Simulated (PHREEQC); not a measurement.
Model water analysis in mg/kgw, 62 °C, pH 8.49, pe 1.2:

```tsv
constituent	mg/kgw
Na	44.4
K	1.45
Ca	2.36
Mg	46
Cl	95.9
S(6) as SO4	71.7
Alkalinity as HCO3	101
Ba	0.481
Si as SiO2	0.345
Mn(2)	0.0529
Fe(2)	0.31
F	0.0561
```

Valence states are taken as typed.

All values are PHREEQC results (ion-association model, wateq4f.dat), not measurements.

No solid was allowed to form.

**Question.** Order these S species by the share of S that they hold, largest first: MgSO4, NaSO4-, SO4-2, CaSO4.

**Answer.** SO4-2 (70 %), MgSO4 (29 %), NaSO4- (0.57 %), CaSO4 (0.45 %)

**Question.** Order these Fe species by the share of Fe that they hold, largest first: FeCO3, FeSO4, FeOH+, Fe+2, FeHCO3+.

**Answer.** Fe+2 (39 %), FeOH+ (34 %), FeCO3 (18 %), FeHCO3+ (3.7 %), FeSO4 (3.2 %)

The pH is 8.49 and the ionic strength 0.00746 mol/kgw. The solution is supersaturated, for example in Siderite, Barite, so a real one may precipitate; this is no full list. Away from 25 °C the constants follow the database's enthalpies or fits; those with neither stay at their 25 °C values. SiF6-2 is the database's only silicon fluoride. Fluoro complexes past AlF4- and FeF3 are missing from the database.
